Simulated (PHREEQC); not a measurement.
Solution (76 °C): 39 mmol/kgw H2SO4, 0.035 mmol/kgw ZnSO4 and 22 mmol/kgw CuCl2. Closed to the air; pH follows from the charge balance.

The numbers come from PHREEQC with the ion-association model, wateq4f.dat.

Task: Give the saturation index SI = log(IAP/K) of Chalcanthite (CuSO4:5H2O), Tenorite (CuO), before anything precipitates. Which could form?

Result: Chalcanthite -2.55; Tenorite -5.42. All of them are undersaturated. (pH 1.42.)

Constants without temperature data keep their 25 °C values here.
